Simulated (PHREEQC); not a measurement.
Part of a PHREEQC output (ion-association model, phreeqc.dat) (species under 1e-09 mol/kgw left out):

```
Initial solution 1.

-----------------------------Solution composition------------------------------

	Elements           Molality       Moles

	F                 1.940e-01   1.940e-01
	N(-3)             1.300e-01   1.300e-01
	S(6)              2.400e-02   2.400e-02
	Si                6.000e-06   6.000e-06

----------------------------Description of solution----------------------------

                                       pH  =   2.848      Charge balance
                                       pe  =   4.000
    Specific Conductance (µS/cm,  20°C)  = 11053
                        Density (g/cm³)  =   1.00240
                               Volume (L)  =   1.00603
                        Activity of water  =   0.995
                 Ionic strength (mol/kgw)  =   1.396e-01
                       Mass of water (kg)  =   1.000e+00
                 Total alkalinity (eq/kg)  =  -1.120e-01
                       Temperature (°C)  =  20.00
                  Electrical balance (eq)  =  -6.119e-15
 Percent error, 100*(Cat-|An|)/(Cat+|An|)  =  -0.00
                               Iterations  =  21
                                  Total H  = 1.116444e+02
                                  Total O  = 5.560222e+01

----------------------------Distribution of species----------------------------

                                               Log       Log       Log    mole V
   Species          Molality    Activity  Molality  Activity     Gamma  cm³/mol

   H+              1.743e-03   1.418e-03    -2.759    -2.848    -0.090      0.00
   H2O             5.551e+01   9.945e-01     1.744    -0.002     0.000     18.05
F             1.940e-01
   HF              8.866e-02   9.155e-02    -1.052    -1.038     0.014     12.26
   F-              6.384e-02   4.708e-02    -1.195    -1.327    -0.132     -1.08
   HF2-            2.073e-02   1.586e-02    -1.683    -1.800    -0.116     22.12
   SiF6-2          6.000e-06   2.039e-06    -5.222    -5.691    -0.469     43.46
N(-3)         1.300e-01
   NH4+            1.223e-01   8.767e-02    -0.912    -1.057    -0.145     18.03
   NH4SO4-         7.671e-03   5.868e-03    -2.115    -2.232    -0.116     36.74
   NH3             2.383e-08   2.460e-08    -7.623    -7.609     0.014     24.19
S(6)          2.400e-02
   SO4-2           1.549e-02   5.195e-03    -1.810    -2.284    -0.474     15.03
   NH4SO4-         7.671e-03   5.868e-03    -2.115    -2.232    -0.116     36.74
   HSO4-           8.412e-04   6.434e-04    -3.075    -3.191    -0.116     40.21
Si            6.000e-06
   SiF6-2          6.000e-06   2.039e-06    -5.222    -5.691    -0.469     43.46

------------------------------Saturation indices-------------------------------

  Phase               SI** log IAP   log K(293 K,   1 atm)

  Chalcedony      -13.11    -16.72   -3.61  SiO2
  H2(g)           -13.74    -16.82   -3.09  H2
  H2O(g)           -1.64     -0.00    1.63  H2O
  NH3(g)           -9.51     -7.61    1.90  NH3
  O2(g)           -57.52    -60.38   -2.85  O2
  Quartz          -12.67    -16.72   -4.06  SiO2
  SiO2(a)         -13.97    -16.72   -2.75  SiO2

**For a gas, SI = log10(fugacity). Fugacity = pressure * phi / 1 atm.
  For ideal gases, phi = 1.
```

### Question
What share of the F does its main species hold, and what mean charge does dissolved F carry?

### Answer
HF holds 46 % of the F; over all its species the charge per F is -0.44.

No solid was allowed to form. Species that the database lacks are ignored. SiF6-2 is the database's only silicon fluoride. Rows of some solids may be left out of the saturation table. The pe isn't typed and stays at its default of 4, so the indices of metals, sulfur and redox gases mean little. The printed conductance leaves out ions that have no diffusion coefficient in the database.
